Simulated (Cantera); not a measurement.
A Cantera script and what it prints.

```python
import numpy as np
import cantera as ct

gas_names = """
    Electron C C+ C- CCL CCLF3 CCL2 CCL2F2 CCL3 CCL3F CCL4 CF CF+ CF2 CF2+ CF3 CF3+ CF4 CH CH+ CHCL
    CHCLF2 CHCL2F CHCL3 CHF3 CH2 CH2CLF CH2CL2 CH2F2 CH3 CH3CL CH3F CH4 C2 C2+ C2- C2CL2 C2CL4 C2CL6
    C2F2 C2F4 C2H C2HCL C2HF C2H2,acetylene C2H2,vinylidene C2H3,vinyl C2H4 C2H5 C2H6 C3 C3H3,propargyl
    C3H4,allene C3H4,propyne C3H4,cyclo- C3H5,allyl C3H6,propylene C3H6,cyclo- C3H7,n-propyl
    C3H7,i-propyl C3H8 C4 C4H2 C4H4,1,3-cyclo- C4H6,butadiene C4H6,2-butyne C4H6,cyclo- C4H8,1-butene
    C4H8,cis2-buten C4H8,tr2-butene C4H8,isobutene C4H8,cyclo- C4H9,n-butyl C4H9,i-butyl C4H9,s-butyl
    C4H9,t-butyl C4H10,isobutane C4H10,n-butane C5 C5H6,1,3cyclo- C5H8,cyclo- C5H10,1-pentene
    C5H10,cyclo- C5H11,pentyl C5H11,t-pentyl C5H12,n-pentane C5H12,i-pentane CH3C(CH3)2CH3 C6H2
    C6H5,phenyl C6H6 C6H10,cyclo- C6H12,1-hexene C6H12,cyclo- C6H13,n-hexyl C7H7,benzyl C7H8
    C7H14,1-heptene C7H15,n-heptyl C7H16,n-heptane C8H8,styrene C8H10,ethylbenz C8H16,1-octene
    C8H17,n-octyl C8H18,isooctane C8H18,n-octane C9H19,n-nonyl C10H8,naphthale C10H21,n-decyl
    C12H9,o-bipheny C12H10,bipheny CL CL+ CL- CLF CLF3 CL2 F F+ F- F2 H H+ H- HCL HF H2 H2+ H2- H2F2
    H3F3 H4F4 H5F5 H6F6 H7F7
""".split()
cond_names = """
    C(gr) C6H6(L) C7H8(L) C8H18(L),n-octa
""".split()


def load(file, names, dense=False):
    # The tables refer to 1 bar. Condensed volumes are neglected.
    table = {s.name: s for s in ct.Species.list_from_file(file)}
    out = []
    for n in names:
        d = dict(table[n].input_data)
        d["thermo"] = dict(d["thermo"], **{"reference-pressure": 1e5})
        if dense:
            d["equation-of-state"] = {"model": "constant-volume", "density": "1e6 g/cm^3"}
        out.append(ct.Species.from_dict(d))
    return out


gas = ct.Solution(thermo="ideal-gas", species=load("nasa_gas.yaml", gas_names))
cond = {s.name: ct.Solution(thermo="fixed-stoichiometry", species=[s], name=s.name)
        for s in load("nasa_condensed.yaml", cond_names, dense=True)}
atoms = {
    'CF4': {'C': 1, 'F': 4},
    'HCl': {'H': 1, 'CL': 1},
}
top_T = {'C(gr)': 4500}  # K; cautious upper limits of use, not melting points


def equilibrate(T, P, feed):
    n = {}
    for name, mol in feed.items():
        for a, k in atoms[name].items():
            n[a] = n.get(a, 0.0) + k * mol
    gas.TPX = T, P, n
    mass = sum(n.values()) * gas.mean_molecular_weight
    gas.equilibrate("TP")
    valid = [c for c in cond.values() if c.min_temp <= T <= top_T.get(c.name, c.max_temp)]
    mix = ct.Mixture([(gas, mass / gas.mean_molecular_weight)] + [(c, 0.0) for c in valid])
    mix.T, mix.P = T, P
    mix.equilibrate("TP", solver="vcs", rtol=1e-11, max_steps=5000)
    return mix


results = []
feed = {'CF4': 1, 'HCl': 0.077}  # mol
P = 6.1  # Pa
for T in [3000, 3500, 4000, 4500, 5000]:
    mix = equilibrate(T, P, feed)
    results.append((T, P, feed, dict(zip(mix.species_names, mix.species_moles))))

top = {s: max(r[3][s] / sum(r[3][g] for g in gas_names) for r in results) for s in gas_names}
cols = sorted((s for s in top if top[s] > 0.0001), key=lambda s: -top[s])[:9]
seen = [c for c in cond_names if any(r[3].get(c, 0) > 1e-12 for r in results)]
print("log10 of partial pressures in bar; condensed amounts in mol")
print(f"{'T/K':>10s}" + "".join(f"{s[:9]:>10s}" for s in cols + seen))
for T, P, feed, n in results:
    ng = sum(n[g] for g in gas_names)
    print(f"{T:10.4g}" + "".join(f"{np.log10(max(n[s] / ng * P / 1e5, 1e-99)):10.3f}" for s in cols)
          + "".join(f"{n.get(c, 0):10.4g}" for c in seen))
```

Result:

```
log10 of partial pressures in bar; condensed amounts in mol
       T/K         F         C        C3        CL         H        CF        C2        HF  Electron
      3000    -4.308    -5.130    -6.009    -6.015    -6.135    -6.080    -6.168    -6.632    -9.826
      3500    -4.324    -4.932    -8.748    -6.040    -6.044    -7.285    -7.294    -8.040    -9.127
      4000    -4.325    -4.927   -11.239    -6.040    -6.041    -8.325    -8.428    -9.155    -8.224
      4500    -4.325    -4.929   -13.192    -6.041    -6.041    -9.142    -9.321   -10.027    -7.384
      5000    -4.326    -4.936   -14.772    -6.042    -6.042    -9.805   -10.047   -10.729    -6.702
```

Equilibrium computed with Cantera from the NASA thermochemical tables; the gas is ideal and each condensed phase is pure.
